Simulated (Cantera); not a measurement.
# Equilibrium for thermal oxidation and active oxidation of silicon: Si + O2 + H2 + N2O

Feed: 1 mol Si, a varied amount of O2, 3.8 mol H2, 0.31 mol N2O, held at 1 atm.

Method: chemical equilibrium by Gibbs-energy minimisation in Cantera with the NASA 1993 tables (ideal gas, pure condensed phases). Candidate condensed phases: H2O, Si, SiO2, Si2N2O, Si3N4; 35 gas species. Each liquid is taken as pure. Mutual solubility and eutectic melting of coexisting phases are not modelled. The tables hold silica as quartz up to 1696 K and as liquid above; real silica turns to tridymite and cristobalite and melts near 1996 K. Equilibrium is a limit: real reactors are often held back by kinetics, nucleation or transport.

### Question
Map the stable condensed phases over T = 900, 1000, 1100, 1200, 1300, 1400, 1500, 1600, 1700, 1800, 1900, 2000, 2100, 2200 K and n(O2) in mol = 0.0036, 0.0077, 0.016, 0.034, 0.073, 0.15, 0.32.

### Answer
```
T in K \ n(O2) in mol
         0.0036 0.0077  0.016  0.034  0.073   0.15   0.32
   2200       A      A      A      A      A      A      A
   2100       A      A      A      A      A      A      B
   2000       B      B      B      B      B      B      C
   1900       B      B      B      B      B      B      C
   1800       B      B      B      B      B      D      C
   1700       B      B      B      D      D      D      D
   1600       B      D      D      D      D      D      D
   1500       D      D      D      D      D      D      D
   1400       D      D      D      D      D      D      D
   1300       D      D      D      D      D      D      D
   1200       D      D      D      D      D      D      D
   1100       D      D      D      D      D      D      D
   1000       D      D      D      D      D      D      D
    900       D      D      D      D      D      D      D
```
A: Si; B: Si + Si2N2O; C: SiO2 + Si2N2O; D: Si + SiO2 + Si2N2O.
